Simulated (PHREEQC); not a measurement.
Part of a PHREEQC output (ion-association model, phreeqc.dat) (species under 1e-09 mol/kgw left out):

```
Initial solution 1.

-----------------------------Solution composition------------------------------

	Elements           Molality       Moles

	Mg                1.100e-01   1.100e-01
	S(6)              1.100e-01   1.100e-01

----------------------------Description of solution----------------------------

                                       pH  =   6.838      Charge balance
                                       pe  =   4.000
    Specific Conductance (µS/cm,  20°C)  = 7886
                        Density (g/cm³)  =   1.01140
                               Volume (L)  =   1.00182
                        Activity of water  =   0.997
                 Ionic strength (mol/kgw)  =   2.166e-01
                       Mass of water (kg)  =   1.000e+00
                 Total alkalinity (eq/kg)  =  -7.451e-16
                       Temperature (°C)  =  20.00
                  Electrical balance (eq)  =  -3.013e-11
 Percent error, 100*(Cat-|An|)/(Cat+|An|)  =  -0.00
                               Iterations  =   8
                                  Total H  = 1.110124e+02
                                  Total O  = 5.594622e+01

----------------------------Distribution of species----------------------------

                                               Log       Log       Log    mole V
   Species          Molality    Activity  Molality  Activity     Gamma  cm³/mol

   H+              1.827e-07   1.454e-07    -6.738    -6.838    -0.099      0.00
   OH-             6.687e-08   4.697e-08    -7.175    -7.328    -0.153     -3.70
   H2O             5.551e+01   9.972e-01     1.744    -0.001     0.000     18.05
Mg            1.100e-01
   MgSO4           5.585e-02   5.871e-02    -1.253    -1.231     0.022      5.63
   Mg+2            5.415e-02   1.840e-02    -1.266    -1.735    -0.469    -20.74
   MgOH+           3.802e-07   2.896e-07    -6.420    -6.538    -0.118     (0)
S(6)          1.100e-01
   MgSO4           5.585e-02   5.871e-02    -1.253    -1.231     0.022      5.63
   SO4-2           5.415e-02   1.551e-02    -1.266    -1.809    -0.543     15.36
   HSO4-           2.644e-07   1.970e-07    -6.578    -6.705    -0.128     40.28

------------------------------Saturation indices-------------------------------

  Phase               SI** log IAP   log K(293 K,   1 atm)

  H2(g)           -21.72    -24.80   -3.09  H2
  H2O(g)           -1.63     -0.00    1.63  H2O
  O2(g)           -41.56    -44.42   -2.85  O2

**For a gas, SI = log10(fugacity). Fugacity = pressure * phi / 1 atm.
  For ideal gases, phi = 1.
```

Task: What share of the S does its main species hold, and what mean charge does dissolved S carry?

Result: MgSO4 holds 51 % of the S; over all its species the charge per S is -0.98.

This is a speciation only: nothing precipitates in the calculation. Complexes and solids missing from the database can't appear. Rows of some solids may be left out of the saturation table. The pe isn't typed and stays at its default of 4, so the indices of metals, sulfur and redox gases mean little.
